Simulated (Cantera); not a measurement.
Source: NASA polynomial tables (part measured, part estimated), evaluated in Cantera. Values are per mole of reaction as written; species without (g) are pure solids or liquids, kept so even where they would boil at 1 bar.

Question: Between 1248 and 1398 K, where is each reaction favourable under standard conditions?
- 3 LiCl + 3 OH(g) ⇌ 3 Li(g) + 3 HCl(g) + O₃(g)

Answer: 
- 3 LiCl + 3 OH(g) ⇌ 3 Li(g) + 3 HCl(g) + O₃(g): ΔG° is 911 kJ at 1248 K and 860 kJ at 1398 K; it stays positive (K < 1). ΔH° is 1324 kJ and ΔS° 332 J/K at 1398 K.
